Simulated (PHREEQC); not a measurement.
Part of a PHREEQC output (ion-association model, wateq4f.dat) (species under 1e-09 mol/kgw left out):

```
Initial solution 1.

-----------------------------Solution composition------------------------------

	Elements           Molality       Moles

	Cl                1.500e+00   1.500e+00
	Li                2.200e-01   2.200e-01
	Mg                6.300e-03   6.300e-03
	S(6)              1.163e-01   1.163e-01

----------------------------Description of solution----------------------------

                                       pH  =  -0.005      Charge balance
                                       pe  =   4.000
                        Activity of water  =   0.945
                 Ionic strength (mol/kgw)  =   1.632e+00
                       Mass of water (kg)  =   1.000e+00
                 Total alkalinity (eq/kg)  =  -1.500e+00
                       Temperature (°C)  =  32.00
                  Electrical balance (eq)  =   4.790e-09
 Percent error, 100*(Cat-|An|)/(Cat+|An|)  =   0.00
                               Iterations  =  10
                                  Total H  = 1.125124e+02
                                  Total O  = 5.597142e+01

----------------------------Distribution of species----------------------------

                                               Log       Log       Log    mole V
   Species          Molality    Activity  Molality  Activity     Gamma  cm³/mol

   H+              1.389e+00   1.012e+00     0.143     0.005    -0.138      0.00
   H2O             5.551e+01   9.451e-01     1.744    -0.025     0.000     18.11
Cl            1.500e+00
   Cl-             1.500e+00   8.589e-01     0.176    -0.066    -0.242     (0)
Li            2.200e-01
   Li+             2.194e-01   1.426e-01    -0.659    -0.846    -0.187     (0)
   LiSO4-          5.786e-04   3.548e-04    -3.238    -3.450    -0.212     (0)
Mg            6.300e-03
   Mg+2            6.074e-03   2.061e-03    -2.216    -2.686    -0.469     (0)
   MgSO4           2.255e-04   3.284e-04    -3.647    -3.484     0.163     (0)
S(6)          1.163e-01
   HSO4-           1.108e-01   6.557e-02    -0.955    -1.183    -0.228     (0)
   SO4-2           4.684e-03   5.698e-04    -2.329    -3.244    -0.915     (0)
   LiSO4-          5.786e-04   3.548e-04    -3.238    -3.450    -0.212     (0)
   MgSO4           2.255e-04   3.284e-04    -3.647    -3.484     0.163     (0)

------------------------------Saturation indices-------------------------------

  Phase               SI** log IAP   log K(305 K,   1 atm)

  Brucite         -19.13     -2.75   16.38  Mg(OH)2
  Epsomite         -4.01     -6.10   -2.09  MgSO4:7H2O
  H2(g)            -7.99    -11.17   -3.18  H2
  H2O(g)           -1.36     -0.02    1.33  H2O
  O2(g)           -64.94    -67.88   -2.94  O2

**For a gas, SI = log10(fugacity). Fugacity = pressure * phi / 1 atm.
  For ideal gases, phi = 1.
```

Question: What share of the Mg does its main species hold, and what mean charge does dissolved Mg carry?

Answer: Mg+2 holds 96 % of the Mg; over all its species the charge per Mg is 1.93.

This is a speciation only: nothing precipitates in the calculation. Caution: at this ionic strength the ion-association model is outside its range; a Pitzer model would be the better tool where its parameters exist. Complexes and solids missing from the database can't appear. Rows of some solids may be left out of the saturation table. The pe isn't typed and stays at its default of 4, so the indices of metals, sulfur and redox gases mean little. Solids whose constants lack an enthalpy keep their 25 °C log K in the table.
